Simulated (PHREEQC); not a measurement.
Part of a PHREEQC output (ion-association model, phreeqc.dat) (species under 1e-09 mol/kgw left out):

```
Initial solution 1.

-----------------------------Solution composition------------------------------

	Elements           Molality       Moles

	C(4)              7.700e-02   7.700e-02
	Na                5.262e-01   5.262e-01
	Si                6.100e-03   6.100e-03

----------------------------Description of solution----------------------------

                                       pH  =  13.360      Charge balance
                                       pe  =   4.000
    Specific Conductance (µS/cm,  25°C)  = 70212
                        Density (g/cm³)  =   1.02171
                               Volume (L)  =   1.00169
                        Activity of water  =   0.984
                 Ionic strength (mol/kgw)  =   5.059e-01
                       Mass of water (kg)  =   1.000e+00
                 Total alkalinity (eq/kg)  =   5.262e-01
                       Total CO2 (mol/kg)  =   7.700e-02
                       Temperature (°C)  =  25.00
                  Electrical balance (eq)  =  -5.806e-14
 Percent error, 100*(Cat-|An|)/(Cat+|An|)  =  -0.00
                               Iterations  =  11
                                  Total H  = 1.113869e+02
                                  Total O  = 5.612275e+01

----------------------------Distribution of species----------------------------

                                               Log       Log       Log    mole V
   Species          Molality    Activity  Molality  Activity     Gamma  cm³/mol

   OH-             3.611e-01   2.281e-01    -0.442    -0.642    -0.200     -2.92
   H2O             5.551e+01   9.844e-01     1.744    -0.007     0.000     18.07
C(4)          7.700e-02
   NaCO3-          5.111e-02   3.749e-02    -1.291    -1.426    -0.135      1.99
   CO3-2           2.588e-02   5.907e-03    -1.587    -2.229    -0.642     -2.47
   HCO3-           7.961e-06   5.502e-06    -5.099    -5.259    -0.160     26.49
   NaHCO3          9.386e-07   1.055e-06    -6.028    -5.977     0.051      1.80
Na            5.262e-01
   Na+             4.751e-01   3.408e-01    -0.323    -0.467    -0.144     -0.63
   NaCO3-          5.111e-02   3.749e-02    -1.291    -1.426    -0.135      1.99
   NaHCO3          9.386e-07   1.055e-06    -6.028    -5.977     0.051      1.80
Si            6.100e-03
   H2SiO4-2        4.976e-03   1.136e-03    -2.303    -2.945    -0.642     (0)
   H3SiO4-         1.123e-03   7.294e-04    -2.949    -3.137    -0.188     28.62
   H4SiO4          1.923e-07   2.161e-07    -6.716    -6.665     0.051     52.08

------------------------------Saturation indices-------------------------------

  Phase               SI** log IAP   log K(298 K,   1 atm)

  Chalcedony       -3.10     -6.65   -3.55  SiO2
  CO2(g)          -10.79    -12.26   -1.47  CO2
  H2(g)           -34.77    -37.87   -3.10  H2
  H2O(g)           -1.51     -0.01    1.50  H2O
  O2(g)           -13.76    -16.65   -2.89  O2
  Quartz           -2.67     -6.65   -3.98  SiO2
  SiO2(a)          -3.94     -6.65   -2.71  SiO2

**For a gas, SI = log10(fugacity). Fugacity = pressure * phi / 1 atm.
  For ideal gases, phi = 1.
```

Question: What share of the C does its main species hold, and what mean charge does dissolved C carry?

Answer: NaCO3- holds 66 % of the C; over all its species the charge per C is -1.34.

This is a speciation only: nothing precipitates in the calculation. Rows of some solids may be left out of the saturation table. The pe isn't typed and stays at its default of 4, so the indices of metals, sulfur and redox gases mean little.
